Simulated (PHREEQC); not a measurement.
0.73 g of hydrous ferric oxide (600 m²/g; 0.2 weak and 0.005 strong sites per Fe, Dzombak-Morel constants, diffuse double layer) in 1 kg of water with 0.1 mol/kgw of an inert sodium salt and 0.52 mmol/kgw NaAsO2, at 25 °C; the pH is set by adding NaOH or the inert anion's acid. The system is closed to oxygen. CO2 from the air is kept out. Precipitation was switched off in this run.

Equilibrium calculation in PHREEQC: ion-association model, wateq4f.dat.

```tsv
pH	As sorbed (%)	surface charge σ (C/m²)	surface potential ψ (mV)
4	96.0	0.240	132
4.38	97.8	0.220	127
5.12	99.0	0.165	113
5.5	99.3	0.134	102
6.25	99.5	0.080	78
6.62	99.5	0.059	64
7.38	99.5	0.025	32
7.75	99.5	0.012	16
8.5	99.4	-0.013	-18
8.88	99.2	-0.027	-34
9.62	97.7	-0.060	-65
10	94.9	-0.083	-79
```

Species that the database lacks are ignored.
